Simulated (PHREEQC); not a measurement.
PHREEQC input (ion-association model, phreeqc.dat):

```
SOLUTION 1
  temp 25
  units mmol/kgw
  pH 7 charge
  P 1.4
  Na 18.4
  Cl 0.42
  K 0.42
END
```

Output (species under 1e-08 mol/kgw left out):

```
Initial solution 1.

-----------------------------Solution composition------------------------------

	Elements           Molality       Moles

	Cl                4.200e-04   4.200e-04
	K                 4.200e-04   4.200e-04
	Na                1.840e-02   1.840e-02
	P                 1.400e-03   1.400e-03

----------------------------Description of solution----------------------------

                                       pH  =  12.102      Charge balance
                                       pe  =   4.000
    Specific Conductance (µS/cm,  25°C)  = 3720
                        Density (g/cm³)  =   0.99796
                               Volume (L)  =   1.00288
                        Activity of water  =   0.999
                 Ionic strength (mol/kgw)  =   2.171e-02
                       Mass of water (kg)  =   1.000e+00
                 Total alkalinity (eq/kg)  =   1.700e-02
                       Temperature (°C)  =  25.00
                  Electrical balance (eq)  =  -2.156e-12
 Percent error, 100*(Cat-|An|)/(Cat+|An|)  =  -0.00
                               Iterations  =  10
                                  Total H  = 1.110279e+02
                                  Total O  = 5.552666e+01

----------------------------Distribution of species----------------------------

                                               Log       Log       Log    mole V
   Species          Molality    Activity  Molality  Activity     Gamma  cm³/mol

   OH-             1.484e-02   1.280e-02    -1.829    -1.893    -0.064     -3.98
   H2O             5.551e+01   9.994e-01     1.744    -0.000     0.000     18.07
Cl            4.200e-04
   Cl-             4.200e-04   3.628e-04    -3.377    -3.440    -0.064     18.18
K             4.200e-04
   K+              4.197e-04   3.623e-04    -3.377    -3.441    -0.064      9.11
   KHPO4-          2.919e-07   2.545e-07    -6.535    -6.594    -0.060     38.24
Na            1.840e-02
   Na+             1.839e-02   1.598e-02    -1.735    -1.796    -0.061     -1.31
   NaHPO4-         1.288e-05   1.123e-05    -4.890    -4.950    -0.060     35.05
P             1.400e-03
   PO4-3           7.578e-04   2.055e-04    -3.120    -3.687    -0.567    -22.28
   HPO4-2          6.290e-04   3.603e-04    -3.201    -3.443    -0.242      7.15
   NaHPO4-         1.288e-05   1.123e-05    -4.890    -4.950    -0.060     35.05
   KHPO4-          2.919e-07   2.545e-07    -6.535    -6.594    -0.060     38.24

------------------------------Saturation indices-------------------------------

  Phase               SI** log IAP   log K(298 K,   1 atm)

  H2(g)           -32.25    -35.35   -3.10  H2
  H2O(g)           -1.50     -0.00    1.50  H2O
  Halite           -6.81     -5.24    1.57  NaCl
  O2(g)           -18.78    -21.67   -2.89  O2
  Sylvite          -7.78     -6.88    0.90  KCl

**For a gas, SI = log10(fugacity). Fugacity = pressure * phi / 1 atm.
  For ideal gases, phi = 1.
```

This is a speciation only: nothing precipitates in the calculation. Rows of some solids may be left out of the saturation table. The pe isn't typed and stays at its default of 4, so the indices of metals, sulfur and redox gases mean little.
